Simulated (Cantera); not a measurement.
A closed system holds: 1 mol HMDSO, 0.58 mol H₂O, 6.6 mol N₂.

Cantera equilibrium calculation (NASA polynomials, part measured and part estimated; ideal gas, pure solids and liquids). Candidate condensed phases: C, C₆H₆, C₇H₈, C₈H₁₈, H₂O, Si, SiC, SiO₂, Si₂N₂O, Si₃N₄; 151 gas species. The feed counts by its element totals alone. Mutual solubility and eutectic melting of coexisting phases are not modelled. Equilibrium is a limit: real reactors are often held back by kinetics, nucleation or transport.

Stable condensed phases, one row left out:

```
T in °C \ P in Pa
              5     21     85    350   1400   5900  24000 100000
   1802       A      B      B      B      B      B      B      B
   1752       B      B      B      B      B      B      B      B
   1702       B      B      B      B      B      B      B      B
   1652       B      B      B      B      B      B      B      B
   1602       B      B      B      B      B      B      B      B
   1552       B      B      B      B      B      B      B      B
   1502       B      B      B      B      B      B      B      C
   1452       B      B      B      B      B      B      B      C
   1402       B      B      B      B      B      B      D      C
   1302       B      B      B      B      B      C      C      C
   1252       B      B      B      B      B      C      C      C
```

A: C; B: C + SiC; C: C + Si₂N₂O; D: C + SiC + Si₂N₂O.

Task: Give the row for 1352 °C.

Result: 5: C + SiC; 21: C + SiC; 85: C + SiC; 350: C + SiC; 1400: C + SiC; 5900: C + SiC; 24000: C + Si₂N₂O; 100000: C + Si₂N₂O.
